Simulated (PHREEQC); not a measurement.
## Acid mine or pickling water: an equilibrium model

A made-up water analysis in mg/kgw, 25 °C, pH 2.42, pe 8.3: Na 1810; K 893; Ca 48.2; Mg 39.8; Cl 272; S(6) as SO4 5020; Mn(2) 85.6; Ba 5.5.

Valence states are taken as typed.

Equilibrium calculation in PHREEQC: ion-association model, phreeqc.dat.

Precipitation was switched off in this run.

**Question.** What ionic strength, specific conductance does the model give?

**Answer.** ionic strength 0.140 mol/kgw; specific conductance 10600 µS/cm.

**Question.** In which forms is Ca present?

**Answer.** Ca+2 56 %, CaSO4 43 %, CaHSO4+ 1.4 % of the Ca.

The solution is supersaturated, for example in Barite, so a real one may precipitate; this is no full list.
